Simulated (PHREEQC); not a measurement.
Consider water at 10 °C with 0.0039 mol/kgw CaSO4, 0.0019 mol/kgw Na2SO4 and 0.14 mol/kgw MgSO4. Closed to the air; pH follows from the charge balance.

Computed with PHREEQC (ion-association model, wateq4f.dat).

Each row changes one thing in this solution. No solid was allowed to form.

```tsv
case	pH	ionic strength (mol/kgw)	SO4-2 (mol/kgw)	Mg+2 (mol/kgw)	MgSO4 (mol/kgw)	Na+ (mol/kgw)	SI of Epsomite (MgSO4:7H2O)	SI of Mirabilite (Na2SO4:10H2O)
as made	7.01	0.305	0.0765	0.0729	0.0671	0.00349	-1.10	-5.06
CaSO4 replaced by ZnSO4 at the same molality	6.56	0.304	0.0753	0.0733	0.0667	0.00349	-1.10	[?]
CaSO4 from 0.0039 to 0.00078 mol/kgw	7.00	0.299	0.0751	0.0731	0.0669	0.00349	-1.10	-5.06
diluted 10-fold with water	7.13	0.0414	0.0104	0.00994	0.00406	0.000371	-2.33	-7.45
diluted 100-fold with water	7.23	0.00522	0.00131	0.00126	0.000143	3.78e-5	-3.79	-10.07
Na2SO4 from 0.0019 to 0.019 mol/kgw	7.03	0.340	0.0879	0.0704	0.0696	0.0346	-1.08	-3.03
temperature from 10 to 40 °C	6.55	0.228	0.0572	0.0537	0.0863	0.00350	[?]	-6.56
Na2SO4 replaced by NaI at the same molality	7.00	0.303	0.0752	0.0733	0.0667	0.00175	-1.10	-5.67
```

Task: What belongs in the gaps?

Result: 
- CaSO4 replaced by ZnSO4 at the same molality, SI of Mirabilite (Na2SO4:10H2O): -5.07
- temperature from 10 to 40 °C, SI of Epsomite (MgSO4:7H2O): -1.54

Constants without temperature data keep their 25 °C values here.
